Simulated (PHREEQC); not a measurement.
# Geothermal or formation water: speciation

A made-up water analysis in mg/kgw, 90 °C, pH 6.29:

```
constituent         mg/kgw
------------------  ------
Na                    4270
K                      265
Ca                     308
Mg                     781
Cl                    8460
S(6) as SO4           1150
Alkalinity as HCO3    38.2
Si as SiO2            90.1
Ba                    2.75
Br                    71.7
```

Valence states are taken as typed.

Equilibrium calculation in PHREEQC: Pitzer model, pitzer.dat.

Precipitation was switched off in this run.

### Question
Predict the activity of water.

### Answer
activity of water 0.992.

### Question
In which forms is C present?

### Answer
HCO3- 58 %, CO2 42 % of the C.

Saturation is exceeded, for instance for Barite; the values hold only as long as no solid forms. Species that the database lacks are ignored. Constants without temperature data keep their 25 °C values here.
